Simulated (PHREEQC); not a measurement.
Consider water at 9.8 °C with 35 mmol/kgw KOH, 1.8 mmol/kgw NaAlO2 and 1.6 mmol/kgw NaOH. Closed to the air; pH follows from the charge balance.

The numbers come from PHREEQC with the ion-association model, wateq4f.dat.

Question: Give the saturation index SI = log(IAP/K) of Boehmite (AlOOH), Al(OH)3(a) (Al(OH)3), Gibbsite (Al(OH)3), before anything precipitates. Which could form?

Answer: Boehmite -1.20; Al(OH)3(a) -3.35; Gibbsite -0.51. All of them are undersaturated. (pH 13.03.)

Away from 25 °C the constants follow the database's enthalpies or fits; those with neither stay at their 25 °C values.
